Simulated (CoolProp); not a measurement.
Properties of CF3OCH3 (HFE-143m) along the isotherm 420 K (Tc = 377.9 K, pc = 3.645 MPa, ω = 0.289).

Computed with CoolProp (reference Helmholtz-energy equation of state, Akasaka 2012).

```
p (MPa)  phase           Z  cp (kJ/(kg K))  cv (kJ/(kg K))  fugacity coefficient
-------  -----  ----------  --------------  --------------  --------------------
0.00576    gas      0.9996           1.120           1.036                0.9996
0.0109     gas      0.9992           1.120           1.036                0.9992
0.0207     gas      0.9986           1.120           1.037                0.9986
0.0393     gas      0.9973           1.121           1.037                0.9973
0.0744     gas      0.9948           1.123      (withheld)                0.9948
0.141      gas      0.9902           1.126           1.039                0.9902
0.268      gas      0.9812           1.133           1.041                0.9815
0.507      gas      0.9642           1.146           1.046                0.9651
0.961      gas  (withheld)           1.173      (withheld)                0.9345
1.82       gas      0.8652      (withheld)           1.071            (withheld)
```

What belongs in the gaps?


- 0.0744, cv (kJ/(kg K)): 1.038
- 0.961, Z: 0.9311
- 0.961, cv (kJ/(kg K)): 1.054
- 1.82, cp (kJ/(kg K)): 1.237
- 1.82, fugacity coefficient: 0.8778
